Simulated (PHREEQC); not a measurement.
PHREEQC input (Pitzer model, pitzer.dat):

```
SOLUTION 1
  temp 30
  units mol/kgw
  pH 7 charge
  C(4) 1.429
  K 2.8
  Na 0.029
END
```

Output (species under 1e-10 mol/kgw left out):

```
Initial solution 1.

-----------------------------Solution composition------------------------------

	Elements           Molality       Moles

	C(4)              1.429e+00   1.429e+00
	K                 2.800e+00   2.800e+00
	Na                2.900e-02   2.900e-02

----------------------------Description of solution----------------------------

                                       pH  =  11.369      Charge balance
                                       pe  =   4.000
    Specific Conductance (µS/cm,  30°C)  = 126386
                        Density (g/cm³)  =   1.14308
                               Volume (L)  =   1.04627
                        Activity of water  =   0.936
                 Ionic strength (mol/kgw)  =   4.227e+00
                       Mass of water (kg)  =   1.000e+00
                 Total alkalinity (eq/kg)  =   2.829e+00
                       Total CO2 (mol/kg)  =   1.429e+00
                       Temperature (°C)  =  30.00
                  Electrical balance (eq)  =  -2.814e-12
 Percent error, 100*(Cat-|An|)/(Cat+|An|)  =  -0.00
                               Iterations  =  16
                         Gamma iterations  =   4
                      Osmotic coefficient  =   0.86452
                         Density of water  =   0.99564
                                  Total H  = 1.110463e+02
                                  Total O  = 5.979563e+01

----------------------------Distribution of species----------------------------

                                                    MacInnes  MacInnes
                                MacInnes       Log       Log       Log    mole V
   Species          Molality    Activity  Molality  Activity     Gamma  cm³/mol

   OH-             2.412e-03   3.212e-03    -2.618    -2.493     0.124      2.66
   H2O             5.551e+01   9.358e-01     1.744    -0.029     0.000     18.09
C(4)          1.429e+00
   CO3-2           1.398e+00   1.848e-01     0.145    -0.733    -0.879      6.36
   HCO3-           3.141e-02   1.571e-02    -1.503    -1.804    -0.301     33.60
   CO2             1.116e-07   1.492e-07    -6.952    -6.826     0.126     34.68
K             2.800e+00
   K+              2.800e+00   1.299e+00     0.447     0.114    -0.334     11.40
Na            2.900e-02
   Na+             2.900e-02   9.398e-03    -1.538    -2.027    -0.489      0.95

------------------------------Saturation indices-------------------------------

  Phase               SI** log IAP   log K(303 K,   1 atm)

  CO2(g)           -5.30     -6.83   -1.52  CO2
  H2O(g)           -1.41     -0.03    1.38  H2O
  Kalicinite       -2.05    -11.99   -9.94  KHCO3
  Nahcolite        -3.39    -14.13  -10.74  NaHCO3
  Natron           -4.25     -5.08   -0.82  Na2CO3:10H2O
  Trona            -7.59    -18.97  -11.38  Na3H(CO3)2:2H2O

**For a gas, SI = log10(fugacity). Fugacity = pressure * phi / 1 atm.
  For ideal gases, phi = 1.
```

This is a speciation only: nothing precipitates in the calculation. In brines, pH and single-ion activities rest on the MacInnes convention. Rows of some solids may be left out of the saturation table. The pe isn't typed and stays at its default of 4, so the indices of metals, sulfur and redox gases mean little.
